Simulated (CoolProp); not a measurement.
The fluid at 364.81 K and 16.6 MPa is throttled through a valve to 11.4 MPa with no heat exchange. The same conditions are run with several fluids, on thermodynamics alone (safety and materials aside).

Model: reference Helmholtz-energy equation of state of each fluid (n-dodecane: Lemmon 2004; toluene: Lemmon 2006; m-xylene: Zhou 2012; n-pentane: Thol 2019; acetone: Lemmon 2006), in CoolProp.

| fluid | temperature change (K) | final density (kg/m³) |
|---|---|---|
| n-dodecane | +2.0 | 706 |
| toluene | +2.0 | 809 |
| m-xylene | +2.1 | 811 |
| n-pentane | +1.4 | 571 |
| acetone | +1.4 | 722 |
